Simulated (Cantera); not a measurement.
Standard-state values (1 bar) from the NASA 1993 polynomials, evaluated with Cantera. Values are per mole of reaction as written; species without (g) are pure solids or liquids, kept so even where they would boil at 1 bar. NbO: taken at fixed stoichiometry.

3 NO2(g) + 4 NbO → 3 N(g) + 2 Nb2O5

```
T (K)    ΔH° (kJ)   ΔS° (J/K)    ΔG° (kJ)     log10 K  condensed phases
-----  ----------  ----------  ----------  ----------  ----------------
300    (withheld)  (withheld)  (withheld)  (withheld)  NbO(s), Nb2O5(s)
1850       -521.4        38.8      -593.2       16.75  NbO(s), Nb2O5(l)
1950       -508.0        45.9      -597.4       16.00  NbO(s), Nb2O5(l)
2050       -495.0        52.4      -602.4       15.35  NbO(s), Nb2O5(l)
2150   (withheld)  (withheld)  (withheld)  (withheld)  NbO(s), Nb2O5(l)
2250   (withheld)  (withheld)  (withheld)  (withheld)  NbO(l), Nb2O5(l)
2350       -800.1       -85.6      -599.0       13.31  NbO(l), Nb2O5(l)
2450   (withheld)  (withheld)  (withheld)  (withheld)  NbO(l), Nb2O5(l)
2550       -776.7       -76.0      -582.9       11.94  NbO(l), Nb2O5(l)
2650       -765.1       -71.6      -575.5       11.34  NbO(l), Nb2O5(l)
2750       -753.6       -67.3      -568.6       10.80  NbO(l), Nb2O5(l)
```

Q: Some entries are withheld; supply them.

A: 
- 300, ΔH° (kJ): -804.9
- 300, ΔS° (J/K): -169.7
- 300, ΔG° (kJ): -754.0
- 300, log10 K: 131.28
- 2150, ΔH° (kJ): -482.5
- 2150, ΔS° (J/K): 58.3
- 2150, ΔG° (kJ): -607.9
- 2150, log10 K: 14.77
- 2250, ΔH° (kJ): -811.9
- 2250, ΔS° (J/K): -90.7
- 2250, ΔG° (kJ): -607.8
- 2250, log10 K: 14.11
- 2450, ΔH° (kJ): -788.4
- 2450, ΔS° (J/K): -80.7
- 2450, ΔG° (kJ): -590.7
- 2450, log10 K: 12.59
